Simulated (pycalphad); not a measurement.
All values are pycalphad results on the COST 507 light-alloy database (1999) (1 atm), not direct measurements. The data set is of 1999 and partly superseded. Diffusion is slow at the low end, where real alloys seldom reach equilibrium.

Molar enthalpy of Ti-7.11Si (at.%) in equilibrium (SER reference):

```tsv
T (K)	H (kJ/mol)	phases
2600	86.99	liquid
2500	82.49	liquid
2400	78.00	liquid
2300	73.51	liquid
2200	69.01	liquid
2100	64.52	liquid
2000	60.03	liquid
1900	55.53	liquid
1850	53.30	liquid
1800	50.39	liquid + bcc
1700	41.43	liquid + bcc
1600	30.19	bcc + SI3TI5
1550	28.46	bcc + SI3TI5
1500	26.76	bcc + SI3TI5
1400	22.88	bcc + SITI3
1300	19.44	bcc + SITI3
1200	16.13	bcc + SITI3
1100	9.47	hcp + SITI3
1000	6.18	hcp + SITI3
900	2.99	hcp + SITI3
800	-0.12	hcp + SITI3
700	-3.13	hcp + SITI3
600	-6.06	hcp + SITI3
500	-8.88	hcp + SITI3
```

Cooling from 1850 K to 1600 K, across the freezing range, releases 23.1 kJ/mol, or 497 J/g. The slope is 45 J/(mol K) in the liquid and 35 J/(mol K) just below the solidus, where it includes any heat of precipitation. Liquidus 1808 K, solidus 1613 K. Changes were sought between steps of 50 K, so a narrower field can be missed.

Database names, with the compositions (at.%) that they take in these runs: SI3TI5: Ti 64 Si 36; SITI3: Ti 75 Si 25.
